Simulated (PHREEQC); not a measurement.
Part of a PHREEQC output (ion-association model, phreeqc.dat) (species under 1e-09 mol/kgw left out):

```
Initial solution 1.

-----------------------------Solution composition------------------------------

	Elements           Molality       Moles

	Na                3.832e-01   3.832e-01
	P                 1.900e-01   1.900e-01
	S(6)              3.200e-03   3.200e-03

----------------------------Description of solution----------------------------

                                       pH  =   8.373      Charge balance
                                       pe  =   4.000
    Specific Conductance (µS/cm,  25°C)  = 21261
                        Density (g/cm³)  =   1.02105
                               Volume (L)  =   1.00618
                        Activity of water  =   0.991
                 Ionic strength (mol/kgw)  =   5.220e-01
                       Mass of water (kg)  =   1.000e+00
                 Total alkalinity (eq/kg)  =   1.868e-01
                       Temperature (°C)  =  25.00
                  Electrical balance (eq)  =  -2.847e-11
 Percent error, 100*(Cat-|An|)/(Cat+|An|)  =  -0.00
                               Iterations  =   8
                                  Total H  = 1.112056e+02
                                  Total O  = 5.627902e+01

----------------------------Distribution of species----------------------------

                                               Log       Log       Log    mole V
   Species          Molality    Activity  Molality  Activity     Gamma  cm³/mol

   OH-             3.763e-06   2.367e-06    -5.424    -5.626    -0.201     -2.89
   H+              5.551e-09   4.235e-09    -8.256    -8.373    -0.118      0.00
   H2O             5.551e+01   9.906e-01     1.744    -0.004     0.000     18.07
Na            3.832e-01
   Na+             3.575e-01   2.564e-01    -0.447    -0.591    -0.144     -0.61
   NaHPO4-         2.482e-02   1.711e-02    -1.605    -1.767    -0.162     70.68
   NaSO4-          8.748e-04   6.031e-04    -3.058    -3.220    -0.162     20.23
P             1.900e-01
   HPO4-2          1.616e-01   3.423e-02    -0.792    -1.466    -0.674      9.32
   NaHPO4-         2.482e-02   1.711e-02    -1.605    -1.767    -0.162     70.68
   H2PO4-          3.387e-03   2.335e-03    -2.470    -2.632    -0.162     34.45
   PO4-3           1.832e-04   3.643e-06    -3.737    -5.438    -1.701    -17.89
   H3PO4           1.291e-09   1.456e-09    -8.889    -8.837     0.052     47.41
S(6)          3.200e-03
   SO4-2           2.325e-03   4.694e-04    -2.634    -3.328    -0.695     17.12
   NaSO4-          8.748e-04   6.031e-04    -3.058    -3.220    -0.162     20.23

------------------------------Saturation indices-------------------------------

  Phase               SI** log IAP   log K(298 K,   1 atm)

  H2(g)           -24.80    -27.90   -3.10  H2
  H2O(g)           -1.51     -0.00    1.50  H2O
  O2(g)           -33.70    -36.60   -2.89  O2

**For a gas, SI = log10(fugacity). Fugacity = pressure * phi / 1 atm.
  For ideal gases, phi = 1.
```

Problem. What share of the Na does its main species hold, and what mean charge does dissolved Na carry?

Solution. Na+ holds 93 % of the Na; over all its species the charge per Na is 0.87.

Precipitation was switched off in this run. Rows of some solids may be left out of the saturation table. The pe isn't typed and stays at its default of 4, so the indices of metals, sulfur and redox gases mean little. The printed conductance leaves out ions that have no diffusion coefficient in the database.
